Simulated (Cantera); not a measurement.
An adiabatic, constant-pressure homogeneous reactor starts with 8.70 % C2H4, 9.57 % O2, 81.7 % N2, equivalence ratio 2.7, at 1448 K and 1.01 bar.

Model: GRI-Mech 3.0 (53 species, 325 reactions), integrated in Cantera. GRI-Mech 3.0 was tuned for natural gas; its chemistry of ethylene as a main component is partial and can be far from experiment.

Question: Predict: time of steepest temperature rise; temperature at 2.00 s; equilibrium temperature; x(O2) at 2.00 s; x(H2O) at 2.00 s; x(CO) at 2.00 s; x(NO) at 2.00 s.

Answer: 
```json
{
  "time_of_steepest_temperature_rise": "44.9 µs",
  "temperature at 2.00 s": "2106 K",
  "equilibrium_temperature": "2106 K",
  "x(O2) at 2.00 s": "3.06e-9 (gas-phase equilibrium 3.06e-9)",
  "x(H2O) at 2.00 s": "0.0122 (gas-phase equilibrium 0.0122)",
  "x(CO) at 2.00 s": "0.147 (gas-phase equilibrium 0.147)",
  "x(NO) at 2.00 s": "1.44e-6 (gas-phase equilibrium 1.15e-6)"
}
```
